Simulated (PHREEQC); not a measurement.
Part of a PHREEQC output (ion-association model, phreeqc.dat) (species under 1e-09 mol/kgw left out):

```
Initial solution 1.

-----------------------------Solution composition------------------------------

	Elements           Molality       Moles

	C(4)              1.300e-01   1.300e-01
	Cl                9.100e-02   9.100e-02
	Na                3.510e-01   3.510e-01
	P                 1.100e-02   1.100e-02

----------------------------Description of solution----------------------------

                                       pH  =  10.322      Charge balance
                                       pe  =   4.000
    Specific Conductance (µS/cm,  20°C)  = 19851
                        Density (g/cm³)  =   1.01640
                               Volume (L)  =   1.00372
                        Activity of water  =   0.991
                 Ionic strength (mol/kgw)  =   3.548e-01
                       Mass of water (kg)  =   1.000e+00
                 Total alkalinity (eq/kg)  =   2.490e-01
                       Total CO2 (mol/kg)  =   1.300e-01
                       Temperature (°C)  =  20.00
                  Electrical balance (eq)  =   3.485e-13
 Percent error, 100*(Cat-|An|)/(Cat+|An|)  =   0.00
                               Iterations  =   9
                                  Total H  = 1.110459e+02
                                  Total O  = 5.594043e+01

----------------------------Distribution of species----------------------------

                                               Log       Log       Log    mole V
   Species          Molality    Activity  Molality  Activity     Gamma  cm³/mol

   OH-             2.151e-04   1.424e-04    -3.667    -3.846    -0.179     -3.44
   H2O             5.551e+01   9.911e-01     1.744    -0.004     0.000     18.05
C(4)          1.300e-01
   NaCO3-          5.568e-02   4.081e-02    -1.254    -1.389    -0.135      0.59
   CO3-2           5.147e-02   1.333e-02    -1.288    -1.875    -0.587     -3.44
   HCO3-           2.114e-02   1.508e-02    -1.675    -1.822    -0.147     25.65
   NaHCO3          1.709e-03   1.854e-03    -2.767    -2.732     0.035      1.80
   CO2             1.609e-06   1.746e-06    -5.794    -5.758     0.035     34.19
Cl            9.100e-02
   Cl-             9.100e-02   6.148e-02    -1.041    -1.211    -0.170     18.41
Na            3.510e-01
   Na+             2.923e-01   2.124e-01    -0.534    -0.673    -0.139     -1.01
   NaCO3-          5.568e-02   4.081e-02    -1.254    -1.389    -0.135      0.59
   NaHCO3          1.709e-03   1.854e-03    -2.767    -2.732     0.035      1.80
   NaHPO4-         1.293e-03   9.226e-04    -2.888    -3.035    -0.147     57.18
P             1.100e-02
   HPO4-2          9.070e-03   2.227e-03    -2.042    -2.652    -0.610      8.89
   NaHPO4-         1.293e-03   9.226e-04    -2.888    -3.035    -0.147     57.18
   PO4-3           6.343e-04   1.905e-05    -3.198    -4.720    -1.522    -18.56
   H2PO4-          2.464e-06   1.758e-06    -5.608    -5.755    -0.147     34.20

------------------------------Saturation indices-------------------------------

  Phase               SI** log IAP   log K(293 K,   1 atm)

  CO2(g)           -4.35     -5.76   -1.41  CO2
  H2(g)           -28.68    -31.77   -3.09  H2
  H2O(g)           -1.64     -0.00    1.63  H2O
  Halite           -3.45     -1.88    1.57  NaCl
  O2(g)           -27.63    -30.48   -2.85  O2

**For a gas, SI = log10(fugacity). Fugacity = pressure * phi / 1 atm.
  For ideal gases, phi = 1.
```

### Question
What share of the P does its main species hold, and what mean charge does dissolved P carry?

### Answer
HPO4-2 holds 82 % of the P; over all its species the charge per P is -1.94.

No solid was allowed to form. Rows of some solids may be left out of the saturation table. The pe isn't typed and stays at its default of 4, so the indices of metals, sulfur and redox gases mean little.
